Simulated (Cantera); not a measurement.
What does this Cantera script print?

```python
import numpy as np
import cantera as ct

gas_names = [...]  # 148 gases of nasa_gas.yaml made of Al, C, H, N, O
cond_names = """
    AL(cr) AL(L) ALN(s) AL2O3(a) AL2O3(L) C(gr) C6H6(L) C7H8(L) C8H18(L),n-octa H2O(s) H2O(L)
""".split()


# ... load() reads the species with a 1 bar reference pressure and builds the phases ...
atoms = {
    'Al': {'AL': 1},
    'NH3': {'N': 1, 'H': 3},
    'CO': {'C': 1, 'O': 1},
}
top_T = {'ALN(s)': 2750, 'C(gr)': 4500}  # K; cautious upper limits of use, not melting points


# ... equilibrate(T, P, feed) seeds the gas with the atoms and calls Mixture.equilibrate('TP', solver="gibbs", rtol=1e-10, max_steps=50000) ...
results = []
feed = {'Al': 1, 'NH3': 1.8, 'CO': 2.1}  # mol
P = 52  # Pa
for T in [600, 700, 800, 900, 1000, 1100, 1200, 1300, 1400, 1500, 1600]:
    mix = equilibrate(T, P, feed)
    results.append((T, P, feed, dict(zip(mix.species_names, mix.species_moles))))

top = {s: max(r[3][s] / sum(r[3][g] for g in gas_names) for r in results) for s in gas_names}
cols = sorted((s for s in top if top[s] > 0.001), key=lambda s: -top[s])[:8]
seen = [c for c in cond_names if any(r[3].get(c, 0) > 1e-12 for r in results)]
print("log10 of partial pressures in bar; condensed amounts in mol")
print(f"{'T/K':>10s}" + "".join(f"{s[:9]:>10s}" for s in cols + seen))
for T, P, feed, n in results:
    ng = sum(n[g] for g in gas_names)
    print(f"{T:10.4g}" + "".join(f"{np.log10(max(n[s] / ng * P / 1e5, 1e-99)):10.3f}" for s in cols)
          + "".join(f"{n.get(c, 0):10.4g}" for c in seen))
```

Output:

```
log10 of partial pressures in bar; condensed amounts in mol
       T/K        H2        CO        N2       H2O       CO2       CH4         H    ALN(s)  AL2O3(a)     C(gr)
       600    -3.495    -5.231    -3.900    -4.416    -4.701    -5.014   -18.082         0       0.5     1.847
       700    -3.473    -4.303    -3.938    -5.144    -5.001    -6.015   -15.334         0       0.5     1.626
       800    -3.476    -4.138    -3.952    -6.244    -6.281    -6.823   -13.276         0       0.5     1.508
       900    -3.476    -4.130    -3.953    -7.220    -7.512    -7.458   -11.670         0       0.5       1.5
      1000    -3.476    -4.129    -3.953    -8.008    -8.505    -7.972   -10.382         0       0.5       1.5
      1100    -3.476    -4.129    -3.953    -8.653    -9.312    -8.397    -9.325         0       0.5       1.5
      1200    -3.476    -4.129    -3.953    -9.191    -9.982    -8.753    -8.443         0       0.5       1.5
      1300    -3.476    -4.129    -3.953    -9.645   -10.545    -9.056    -7.694         0       0.5       1.5
      1400    -3.531    -3.803    -4.170    -9.762   -10.371    -9.426    -7.078    0.5615    0.2193    0.6571
      1500    -3.569    -3.678    -4.398    -9.644   -10.166   -10.096    -6.539    0.9996 0.0001596         0
      1600    -3.570    -3.679    -4.397    -9.491   -10.077   -10.744    -6.050    0.9969         0         0
```

Method: chemical equilibrium by Gibbs-energy minimisation in Cantera with the NASA 1993 tables (ideal gas, pure condensed phases). Mutual solubility and eutectic melting of coexisting phases are not modelled.
